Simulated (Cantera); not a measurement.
**Reactions in the system N-O-Ti**

Standard-state values (1 bar) from the NASA 1993 polynomials, evaluated with Cantera. Values are per mole of reaction as written; species without (g) are pure solids or liquids, kept so even where they would boil at 1 bar. TiO: taken at fixed stoichiometry.

2 TiO + N₂O(g) ⇌ Ti₂O₃ + N₂(g)

```tsv
T (K)	ΔH° (kJ)	ΔS° (J/K)	ΔG° (kJ)	log10 K	condensed phases
300	-517.1	-20.4	-511.0	88.96	TiO(s), Ti₂O₃(s)
1650	-518.0	-10.2	-501.2	15.87	TiO(s), Ti₂O₃(s)
1800	-520.6	-11.7	-499.6	14.50	TiO(s), Ti₂O₃(s)
1950	-524.0	-13.5	-497.7	13.33	TiO(s), Ti₂O₃(s)
2100	-609.9	-56.0	-492.4	12.25	TiO(l), Ti₂O₃(s)
2250	-505.8	-6.7	-490.6	11.39	TiO(l), Ti₂O₃(l)
2400	-506.1	-6.9	-489.6	10.66	TiO(l), Ti₂O₃(l)
2550	-506.6	-7.1	-488.6	10.01	TiO(l), Ti₂O₃(l)
2700	-507.0	-7.2	-487.5	9.43	TiO(l), Ti₂O₃(l)
2850	-507.4	-7.4	-486.4	8.91	TiO(l), Ti₂O₃(l)
3000	-507.9	-7.5	-485.3	8.45	TiO(l), Ti₂O₃(l)
```
